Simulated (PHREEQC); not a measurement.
Make-up at 20 °C: 0.065 mol/kgw AgF, 0.037 mol/kgw NaNO3 and 0.095 mol/kgw Zn(NO3)2. Closed to the air; pH follows from the charge balance.

All values are PHREEQC results (ion-association model, wateq4f.dat), not measurements.

Problem. Give the saturation index SI = log(IAP/K) of Zn(OH)2-a (Zn(OH)2), Zn(OH)2-e (Zn(OH)2), Ag2O (Ag2O), Zincite(c) (ZnO), ZnF2 (ZnF2), before anything precipitates. Which could form?

Solution. Zn(OH)2-a -1.78; Zn(OH)2-e -0.83; Ag2O -3.13; Zincite(c) -0.74; ZnF2 -3.28. All of them are undersaturated. (pH 6.16.)

A positive SI says that a solid can form, not how fast.
